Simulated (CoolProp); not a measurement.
The fluid at 378.26 K and 4.6 MPa flows at 2.4 m/s in a round tube of 50 mm bore and 0.25 µm roughness, fully developed (64/Re and Nu = 3.66 if laminar; Colebrook and Gnielinski if turbulent). The same conditions are run with several fluids, on thermodynamics alone (safety and materials aside).

Computed with CoolProp (reference Helmholtz-energy equation of state of each fluid (c-C4F8 (RC318): Platzer 1990; isobutane: Bücker 2006; o-xylene: Zhou 2012; n-dodecane: Lemmon 2004; R236FA: Pan 2012)). The equations of Platzer and Polt are older, rougher fits.

Question: Rank c-C4F8 (RC318), isobutane, o-xylene, n-dodecane, R236FA by Reynolds number, highest first.

Answer: R236FA (1090000), c-C4F8 (RC318) (1050000), isobutane (726000), o-xylene (282000), n-dodecane (162000)

```tsv
fluid	Darcy friction factor	pressure drop (Pa/m)	heat-transfer coefficient (W/(m² K))	mass flow (kg/h)
c-C4F8 (RC318)	0.0117	769	3200	19400
isobutane	0.0124	316	3160	7490
o-xylene	0.0147	687	3140	13800
n-dodecane	0.0163	651	2620	11700
R236FA	0.0116	707	3520	17900
```

Transport values come from each fluid's own correlations; those of c-C4F8 (RC318), R236FA are estimates that may be off by 10 % or more.
